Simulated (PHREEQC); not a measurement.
**Spent oxide etchant: an equilibrium model**

Make-up at 25 °C: 0.00068 mol HF and 3e-05 mol (NH4)2SiF6 per kg of water. Closed to the air; pH follows from the charge balance.

Computed with PHREEQC (ion-association model, phreeqc.dat).

Q: Give the saturation index SI = log(IAP/K) of SiO2(a) (SiO2), Quartz (SiO2), Chalcedony (SiO2), before anything precipitates. Which could form?

A: SiO2(a) -1.81; Quartz -0.54; Chalcedony -0.97. All of them are undersaturated. (pH 3.35.)

SiF6-2 is the database's only silicon fluoride.
